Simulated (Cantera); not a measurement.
Source: NASA polynomial tables (part measured, part estimated), evaluated in Cantera. Values are per mole of reaction as written; species without (g) are pure solids or liquids, kept so even where they would boil at 1 bar.

4 Cr + 2 N2O(g) = 4 CrN + O2(g)

```
T (K)  ΔH° (kJ)  ΔS° (J/K)  ΔG° (kJ)  log10 K
-----  --------  ---------  --------  -------
700           …          …         …        …
750      -617.6     -147.6    -507.0    35.31
800           …          …         …        …
850      -615.8     -145.3    -492.3    30.25
900      -615.1     -144.5    -485.1    28.15
950      -614.5     -143.8    -477.9    26.27
```

### Question
Fill in the missing entries.

### Answer

- 700, ΔH° (kJ): -618.7
- 700, ΔS° (J/K): -149.0
- 700, ΔG° (kJ): -514.4
- 700, log10 K: 38.38
- 800, ΔH° (kJ): -616.7
- 800, ΔS° (J/K): -146.3
- 800, ΔG° (kJ): -499.6
- 800, log10 K: 32.62
